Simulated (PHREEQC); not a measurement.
Dissolve 0.019 mol/kgw KHCO3, 0.0029 mol/kgw Fe(NO3)3 and 0.026 mol/kgw KH2PO4 at 70 °C. Closed to the air; pH follows from the charge balance.

Computed with PHREEQC (ion-association model, wateq4f.dat).

Q: Give the saturation index SI = log(IAP/K) of Goethite (FeOOH), Strengite (FePO4:2H2O), before anything precipitates. Which could form?

A: Goethite +9.64; Strengite +6.90. Supersaturated: Goethite, Strengite. (pH 6.08.)

H3PO4, which wateq4f.dat lacks, is added to it with the constant of phreeqc.dat. Away from 25 °C the constants follow the database's enthalpies or fits; those with neither stay at their 25 °C values.

A positive SI says that a solid can form, not how fast.
